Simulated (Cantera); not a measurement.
What does this Cantera script print?

```python
import numpy as np
import cantera as ct

gas_names = """
    CL2 O3 ALCL CL AL2CL6
""".split()
cond_names = """
    AL2O3(a) AL2O3(L)
""".split()


# ... load() reads the species with a 1 bar reference pressure and builds the phases ...
species = {s.name: s for s in load("nasa_gas.yaml", gas_names) + load("nasa_condensed.yaml", cond_names)}
# Each term lists the table entries of one substance; the one whose range holds T is used.
reactions = {
    'Cl2(g) + Al2O3 = O3(g) + 2 AlCl(g)':
        [(-1, ['CL2']), (-1, ['AL2O3(a)', 'AL2O3(L)']), (1, ['O3']), (2, ['ALCL'])],
    '6 Cl(g) + Al2O3 = O3(g) + Al2Cl6(g)':
        [(-6, ['CL']), (-1, ['AL2O3(a)', 'AL2O3(L)']), (1, ['O3']), (1, ['AL2CL6'])],
}


def pick(names, T):
    return next(species[n] for n in names if species[n].thermo.min_temp <= T <= species[n].thermo.max_temp)


results = []
for label, terms in reactions.items():
    print(label)
    print("     T/K   dH/kJ  dS/(J/K)   dG/kJ   log10 K")
    for T in [1073, 1123, 1173, 1223, 1273, 1323, 1373, 1423]:
        used = [(nu, pick(names, T)) for nu, names in terms]
        dH = sum(nu * s.thermo.h(T) for nu, s in used) / 1e6
        dS = sum(nu * s.thermo.s(T) for nu, s in used) / 1e3
        dG = dH - T * dS / 1e3
        logK = -dG * 1e6 / (ct.gas_constant * T * np.log(10))
        results.append((label, T, dH, dS, dG, logK, [s.name for _, s in used]))
        print(f"{T:8g} {dH:8.1f} {dS:8.1f} {dG:8.1f} {logK:8.2f}")
```

Output:

```
Cl2(g) + Al2O3 = O3(g) + 2 AlCl(g)
     T/K   dH/kJ  dS/(J/K)   dG/kJ   log10 K
    1073   1695.4    392.6   1274.2   -62.03
    1123   1693.8    391.1   1254.6   -58.36
    1173   1692.1    389.6   1235.1   -55.00
    1223   1690.4    388.2   1215.7   -51.92
    1273   1688.6    386.8   1196.3   -49.09
    1323   1686.9    385.4   1177.0   -46.47
    1373   1685.1    384.1   1157.8   -44.05
    1423   1683.3    382.8   1138.6   -41.79
6 Cl(g) + Al2O3 = O3(g) + Al2Cl6(g)
     T/K   dH/kJ  dS/(J/K)   dG/kJ   log10 K
    1073   -222.7   -354.5    157.7    -7.68
    1123   -223.9   -355.6    175.4    -8.16
    1173   -225.0   -356.6    193.2    -8.61
    1223   -226.2   -357.6    211.1    -9.02
    1273   -227.4   -358.5    229.0    -9.40
    1323   -228.6   -359.4    247.0    -9.75
    1373   -229.7   -360.3    264.9   -10.08
    1423   -230.9   -361.1    283.0   -10.39
```

Source: NASA polynomial tables (part measured, part estimated), evaluated in Cantera. Condensed species are held in their standard states even where they would react or evaporate.
